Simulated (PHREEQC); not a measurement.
Part of a PHREEQC output (Pitzer model, pitzer.dat) (species under 1e-09 mol/kgw left out):

```
Initial solution 1.

-----------------------------Solution composition------------------------------

	Elements           Molality       Moles

	C(4)              2.400e-05   2.400e-05
	Na                3.500e-03   3.500e-03

----------------------------Description of solution----------------------------

                                       pH  =  11.505      Charge balance
                                       pe  =   4.000
    Specific Conductance (µS/cm,  25°C)  = 824
                        Density (g/cm³)  =   0.99720
                               Volume (L)  =   1.00295
                        Activity of water  =   1.000
                 Ionic strength (mol/kgw)  =   3.523e-03
                       Mass of water (kg)  =   1.000e+00
                 Total alkalinity (eq/kg)  =   3.500e-03
                       Total CO2 (mol/kg)  =   2.400e-05
                       Temperature (°C)  =  25.00
                  Electrical balance (eq)  =  -2.536e-13
 Percent error, 100*(Cat-|An|)/(Cat+|An|)  =  -0.00
                               Iterations  =  14
                         Gamma iterations  =   3
                      Osmotic coefficient  =   0.97919
                         Density of water  =   0.99704
                                  Total H  = 1.110159e+02
                                  Total O  = 5.550974e+01

----------------------------Distribution of species----------------------------

                                                    MacInnes  MacInnes
                                MacInnes       Log       Log       Log    mole V
   Species          Molality    Activity  Molality  Activity     Gamma  cm³/mol

   OH-             3.453e-03   3.237e-03    -2.462    -2.490    -0.028     -4.08
   H2O             5.551e+01   9.999e-01     1.744    -0.000     0.000     18.07
C(4)          2.400e-05
   CO3-2           2.277e-05   1.744e-05    -4.643    -4.759    -0.116     -3.65
   HCO3-           1.228e-06   1.191e-06    -5.911    -5.924    -0.013     24.78
Na            3.500e-03
   Na+             3.500e-03   3.283e-03    -2.456    -2.484    -0.028     -1.44

------------------------------Saturation indices-------------------------------

  Phase               SI** log IAP   log K(298 K,   1 atm)

  CO2(g)           -9.62    -11.09   -1.47  CO2
  H2O(g)           -1.50     -0.00    1.50  H2O
  Nahcolite        -8.01    -18.75  -10.74  NaHCO3
  Natron           -8.90     -9.73   -0.82  Na2CO3:10H2O
  Trona           -17.09    -28.47  -11.38  Na3H(CO3)2:2H2O

**For a gas, SI = log10(fugacity). Fugacity = pressure * phi / 1 atm.
  For ideal gases, phi = 1.
```

Task: What share of the C does its main species hold, and what mean charge does dissolved C carry?

Result: CO3-2 holds 95 % of the C; over all its species the charge per C is -1.95.

This is a speciation only: nothing precipitates in the calculation. Species that the database lacks are ignored. Rows of some solids may be left out of the saturation table. The pe isn't typed and stays at its default of 4, so the indices of metals, sulfur and redox gases mean little.
